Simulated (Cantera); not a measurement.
**Dilute partial oxidation**

A perfectly stirred reactor is fed with C2H4 : O2 : N2 = 0.019 : 0.004 : 1 (molar parts), at 1.10 bar; it is held at 973 K, and followed from long to short residence time.

Model: GRI-Mech 3.0 (53 species, 325 reactions), integrated in Cantera. GRI-Mech 3.0 was tuned for natural gas; its chemistry of ethylene as a main component is partial and can be far from experiment. GRI-Mech 3.0 stops at C3 and has no aromatics, soot or wall deposition, so with more carbon than oxygen in the feed, carbon stays in small species such as C2H2 where larger ones or solid carbon would form.

```json
[
 {"τ (s)": "5.9", "x C2H4": "0.0127", "x O2": "7.85e-5", "x CH2": "2.25e-10", "x CH3": "8.78e-7", "x H": "4.19e-8"},
 {"τ (s)": "2.1", "x C2H4": "0.0135", "x O2": "0.000151", "x CH2": "3.90e-10", "x CH3": "1.38e-6", "x H": "6.61e-8"},
 {"τ (s)": "0.72", "x C2H4": "0.0142", "x O2": "0.000289", "x CH2": "6.72e-10", "x CH3": "2.13e-6", "x H": "1.09e-7"},
 {"τ (s)": "0.25", "x C2H4": "0.0149", "x O2": "0.000516", "x CH2": "1.23e-9", "x CH3": "3.19e-6", "x H": "1.84e-7"},
 {"τ (s)": "0.087", "x C2H4": "0.0154", "x O2": "0.000859", "x CH2": "2.41e-9", "x CH3": "4.65e-6", "x H": "3.15e-7"},
 {"τ (s)": "0.030", "x C2H4": "0.0160", "x O2": "0.00136", "x CH2": "4.72e-9", "x CH3": "6.54e-6", "x H": "5.34e-7"},
 {"τ (s)": "0.011", "x C2H4": "0.0167", "x O2": "0.00199", "x CH2": "8.07e-9", "x CH3": "8.54e-6", "x H": "8.28e-7"},
 {"τ (s)": "0.0037", "x C2H4": "0.0175", "x O2": "0.00279", "x CH2": "1.16e-8", "x CH3": "1.05e-5", "x H": "1.17e-6"}
]
```
x: mole fraction; the columns are a selection and need not sum to one.
